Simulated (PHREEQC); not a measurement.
# Alkaline etch or developer (model solution)

Dissolve 0.0038 mol/kgw CsOH, 0.0057 mol/kgw NaAlO2 and 0.037 mol/kgw Na2CO3 at 65 °C. Closed to the air; pH follows from the charge balance.

Model: ion-association model, wateq4f.dat, run in PHREEQC.

Q: Give the saturation index SI = log(IAP/K) of Gibbsite (Al(OH)3), Al(OH)3(a) (Al(OH)3), Nahcolite (NaHCO3), Natron (Na2CO3:10H2O), before anything precipitates. Which could form?

A: Gibbsite -0.00; Al(OH)3(a) -2.37; Nahcolite -3.96; Natron -5.17. All of them are undersaturated. (pH 10.57.)

Constants without temperature data keep their 25 °C values here.

A positive SI says that a solid can form, not how fast.
